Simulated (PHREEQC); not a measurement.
PHREEQC input (ion-association model, wateq4f.dat):

```
SOLUTION_SPECIES
  PO4-3 + 3H+ = H3PO4  # constants of phreeqc.dat
    -log_k 21.721
    -delta_h -10.1 kJ
SOLUTION 1
  temp 45
  units mol/kgw
  pH 7 charge
  P 0.0061
  N(5) 1.8
END
```

Output (species under 1e-12 mol/kgw left out):

```
Initial solution 1.

-----------------------------Solution composition------------------------------

	Elements           Molality       Moles

	N(5)              1.800e+00   1.800e+00
	P                 6.100e-03   6.100e-03

----------------------------Description of solution----------------------------

                                       pH  =  -0.113      Charge balance
                                       pe  =   4.000
                        Activity of water  =   0.939
                 Ionic strength (mol/kgw)  =   1.800e+00
                       Mass of water (kg)  =   1.000e+00
                 Total alkalinity (eq/kg)  =  -1.806e+00
                       Temperature (°C)  =  45.00
                  Electrical balance (eq)  =   1.440e-16
 Percent error, 100*(Cat-|An|)/(Cat+|An|)  =   0.00
                               Iterations  =  13
                                  Total H  = 1.128307e+02
                                  Total O  = 6.093062e+01

----------------------------Distribution of species----------------------------

                                               Log       Log       Log    mole V
   Species          Molality    Activity  Molality  Activity     Gamma  cm³/mol

   H+              1.800e+00   1.299e+00     0.255     0.113    -0.142      0.00
   H2O             5.551e+01   9.387e-01     1.744    -0.027     0.000     18.19
H(0)          1.309e-11
   H2              6.544e-12   9.905e-12   -11.184   -11.004     0.180     (0)
N(5)          1.800e+00
   NO3-            1.800e+00   8.938e-01     0.255    -0.049    -0.304     (0)
P             6.100e-03
   H3PO4           6.038e-03   9.139e-03    -2.219    -2.039     0.180     (0)
   H2PO4-          6.180e-05   3.823e-05    -4.209    -4.418    -0.209     (0)
   HPO4-2          1.542e-11   2.030e-12   -10.812   -11.692    -0.880     (0)

------------------------------Saturation indices-------------------------------

  Phase               SI** log IAP   log K(318 K,   1 atm)

  H2(g)            -7.77    -11.00   -3.23  H2
  H2O(g)           -1.05     -0.03    1.03  H2O
  O2(g)           -61.37    -64.38   -3.01  O2

**For a gas, SI = log10(fugacity). Fugacity = pressure * phi / 1 atm.
  For ideal gases, phi = 1.
```

Precipitation was switched off in this run. Ionic strength above about 0.7 mol/kgw puts this run outside the model's range. Complexes and solids missing from the database can't appear. H3PO4, which wateq4f.dat lacks, is added to it with the constant of phreeqc.dat. Constants without temperature data keep their 25 °C values here. Rows of some solids may be left out of the saturation table. The pe isn't typed and stays at its default of 4, so the indices of metals, sulfur and redox gases mean little. Solids whose constants lack an enthalpy keep their 25 °C log K in the table.
